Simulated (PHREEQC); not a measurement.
0.02 g of hydrous ferric oxide (600 m²/g; 0.2 weak and 0.005 strong sites per Fe, Dzombak-Morel constants, diffuse double layer) in 1 kg of water with 0.1 mol/kgw of an inert sodium salt and 2.6e-07 mol/kgw NaAsO2, at 25 °C; the pH is set by adding NaOH or the inert anion's acid. No oxygen is let in. The system is closed to CO2. Nothing may precipitate in this run.

All values are PHREEQC results (ion-association model, wateq4f.dat), not measurements.

Problem. Predict As sorbed (%), surface charge σ (C/m²), surface potential ψ (mV) at pH = 3, 4.12, 4.5, 6.

Solution. 
```json
[
 {"pH": "3", "As sorbed (%)": "18.5", "surface charge σ (C/m²)": "0.363", "surface potential ψ (mV)": "153"},
 {"pH": "4.12", "As sorbed (%)": "65.3", "surface charge σ (C/m²)": "0.310", "surface potential ψ (mV)": "145"},
 {"pH": "4.5", "As sorbed (%)": "75.4", "surface charge σ (C/m²)": "0.272", "surface potential ψ (mV)": "138"},
 {"pH": "6", "As sorbed (%)": "88.3", "surface charge σ (C/m²)": "0.111", "surface potential ψ (mV)": "93"}
]
```

The oxide is taken as insoluble; below pH 4 it would dissolve.
